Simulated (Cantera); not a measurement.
**Adiabatic ignition**

An adiabatic, constant-volume homogeneous reactor starts with CH4 : O2 : N2 = 1 : 2.3 : 8.64 (molar parts), at 1300 K and 100000 Pa.

Computed with Cantera and GRI-Mech 3.0 (53 species, 325 reactions).

```tsv
t (s)	T (K)	P (bar)	x CH4	x O2	x CO2	x NO2	x H2O2	x H2O	x CH2CO
3.00e-6	1300	1.00	0.0838	0.193	<1e-12	<1e-12	2.49e-11	2.74e-10	<1e-12
1.47e-5	1300	1.00	0.0838	0.193	<1e-12	<1e-12	5.55e-10	3.31e-9	<1e-12
7.24e-5	1300	1.000	0.0838	0.193	<1e-12	<1e-12	9.46e-9	5.43e-8	<1e-12
0.000356	1300	1.000	0.0837	0.193	1.10e-10	<1e-12	7.11e-8	1.82e-6	<1e-12
0.00175	1300	1.00	0.0836	0.193	4.55e-8	<1e-12	1.34e-7	7.68e-5	7.40e-10
0.00858	1326	1.02	0.0798	0.190	1.01e-5	<1e-12	2.88e-6	0.00329	3.00e-6
0.0422	2798	2.23	<1e-12	0.0313	0.0515	5.17e-6	4.55e-7	0.138	<1e-12
0.207	2798	2.23	<1e-12	0.0313	0.0515	5.17e-6	4.55e-7	0.138	<1e-12
1.02	2798	2.23	<1e-12	0.0313	0.0515	5.17e-6	4.55e-7	0.138	<1e-12
5.00	2798	2.23	<1e-12	0.0313	0.0515	5.17e-6	4.55e-7	0.138	<1e-12
```
x: mole fraction; the columns are a selection and need not sum to one.

```
Item                                                              Result
---------------------------------  -------------------------------------
time of steepest temperature rise                                10.4 ms
temperature at 5.00 s                                             2798 K
equilibrium temperature                                           2798 K
x(CH4) at 5.00 s                   <1e-12 (gas-phase equilibrium <1e-12)
x(O2) at 5.00 s                    0.0313 (gas-phase equilibrium 0.0313)
x(CO2) at 5.00 s                   0.0515 (gas-phase equilibrium 0.0515)
```
